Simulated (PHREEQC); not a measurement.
PHREEQC input (ion-association model, phreeqc.dat):

```
SOLUTION 1
  temp 20
  units mol/kgw
  pH 7 charge
  F 0.3432
  N(-3) 0.31
  Si 0.0044
  S(6) 0.00308
END
```

Output:

```
Initial solution 1.

-----------------------------Solution composition------------------------------

	Elements           Molality       Moles

	F                 3.432e-01   3.432e-01
	N(-3)             3.100e-01   3.100e-01
	S(6)              3.080e-03   3.080e-03
	Si                4.400e-03   4.400e-03

----------------------------Description of solution----------------------------

                                       pH  =   4.357      Charge balance
                                       pe  =   4.000
    Specific Conductance (µS/cm,  20°C)  = 25981
                        Density (g/cm³)  =   1.00473
                               Volume (L)  =   1.00779
                        Activity of water  =   0.989
                 Ionic strength (mol/kgw)  =   3.147e-01
                       Mass of water (kg)  =   1.000e+00
                 Total alkalinity (eq/kg)  =  -3.936e-02
                       Temperature (°C)  =  20.00
                  Electrical balance (eq)  =   1.041e-17
 Percent error, 100*(Cat-|An|)/(Cat+|An|)  =   0.00
                               Iterations  =  16
                                  Total H  = 1.122742e+02
                                  Total O  = 5.551854e+01

----------------------------Distribution of species----------------------------

                                               Log       Log       Log    mole V
   Species          Molality    Activity  Molality  Activity     Gamma  cm³/mol

   H+              5.618e-05   4.393e-05    -4.250    -4.357    -0.107      0.00
   OH-             2.295e-10   1.542e-10    -9.639    -9.812    -0.173     -3.51
   H2O             5.551e+01   9.894e-01     1.744    -0.005     0.000     18.05
F             3.432e-01
   F-              2.841e-01   1.909e-01    -0.547    -0.719    -0.173     -0.91
   HF2-            1.100e-02   8.081e-03    -1.959    -2.093    -0.134     22.29
   HF              1.070e-02   1.150e-02    -1.971    -1.939     0.031     12.26
   SiF6-2          4.400e-03   1.128e-03    -2.357    -2.948    -0.591     44.14
H(0)          2.673e-20
   H2              1.337e-20   1.437e-20   -19.874   -19.843     0.031     28.61
N(-3)         3.100e-01
   NH4+            3.086e-01   1.972e-01    -0.511    -0.705    -0.194     18.14
   NH4SO4-         1.424e-03   1.046e-03    -2.846    -2.980    -0.134     37.46
   NH3             1.661e-06   1.786e-06    -5.780    -5.748     0.031     24.19
O(0)          0.000e+00
   O2              0.000e+00   0.000e+00   -54.377   -54.345     0.031     29.98
S(6)          3.080e-03
   SO4-2           1.654e-03   4.117e-04    -2.782    -3.385    -0.604     15.71
   NH4SO4-         1.424e-03   1.046e-03    -2.846    -2.980    -0.134     37.46
   HSO4-           2.151e-06   1.580e-06    -5.667    -5.801    -0.134     40.36
Si            4.400e-03
   SiF6-2          4.400e-03   1.128e-03    -2.357    -2.948    -0.591     44.14
   H4SiO4          2.307e-12   2.480e-12   -11.637   -11.605     0.031     52.53
   H3SiO4-         1.014e-17   6.957e-18   -16.994   -17.158    -0.163     28.31
   H2SiO4-2        2.859e-26   7.703e-27   -25.544   -26.113    -0.570     (0)

------------------------------Saturation indices-------------------------------

  Phase               SI** log IAP   log K(293 K,   1 atm)

  Chalcedony       -7.99    -11.60   -3.61  SiO2
  H2(g)           -16.75    -19.84   -3.09  H2
  H2O(g)           -1.64     -0.00    1.63  H2O
  NH3(g)           -7.65     -5.75    1.90  NH3
  O2(g)           -51.49    -54.35   -2.85  O2
  Quartz           -7.54    -11.60   -4.06  SiO2
  SiO2(a)          -8.84    -11.60   -2.75  SiO2

**For a gas, SI = log10(fugacity). Fugacity = pressure * phi / 1 atm.
  For ideal gases, phi = 1.
```

This is a speciation only: nothing precipitates in the calculation. SiF6-2 is the database's only silicon fluoride. Rows of some solids may be left out of the saturation table. The pe isn't typed and stays at its default of 4, so the indices of metals, sulfur and redox gases mean little. The printed conductance leaves out ions that have no diffusion coefficient in the database.
